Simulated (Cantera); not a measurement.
Cantera with NASA thermochemical tables; ideal gases at 1 bar, condensed phases pure. Values are per mole of reaction as written; species without (g) are pure solids or liquids, kept so even where they would boil at 1 bar.

CrO3(g) + 4 N(g) → 3 NO(g) + CrN, with ΔH° = -1441.3 kJ and ΔS° = -209.9 J/K at 300 K.

Task: How far is the shortcut ΔG° ≈ ΔH°(300 K) − T·ΔS°(300 K) from the full temperature-dependent value at 923, 1023, 1123, 1223, 1323 K?

Result: 
| T (K) | shortcut (kJ) | full (kJ) | difference (kJ) | difference in log10 K |
|---|---|---|---|---|
| 923 | -1247.5 | -1244.3 | -3.2 | 0.18 |
| 1023 | -1226.6 | -1222.3 | -4.2 | 0.22 |
| 1123 | -1205.6 | -1200.2 | -5.3 | 0.25 |
| 1223 | -1184.6 | -1178.1 | -6.5 | 0.28 |
| 1323 | -1163.6 | -1155.9 | -7.6 | 0.30 |
The shortcut ignores the heat-capacity change of the reaction.
